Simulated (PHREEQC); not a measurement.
## Buffer: speciation

Dissolve 0.033 mol KH2PO4, 0.00091 mol NH3 and 0.027 mol NaCl per kg of water at 20 °C. It is in equilibrium with CO2 at log p = -3.5 (atm). Otherwise closed; pH follows from the charge balance.

The numbers come from PHREEQC with the ion-association model, wateq4f.dat.

This is a speciation only: nothing precipitates in the calculation.

**Question.** Predict the pH, ionic strength.

**Answer.** pH 5.39; ionic strength 0.0617 mol/kgw.

**Question.** In which forms is C present?

**Answer.** CO2 89 %, HCO3- 11 % of the C.

Complexes and solids missing from the database can't appear. H3PO4, which wateq4f.dat lacks, is added to it with the constant of phreeqc.dat.
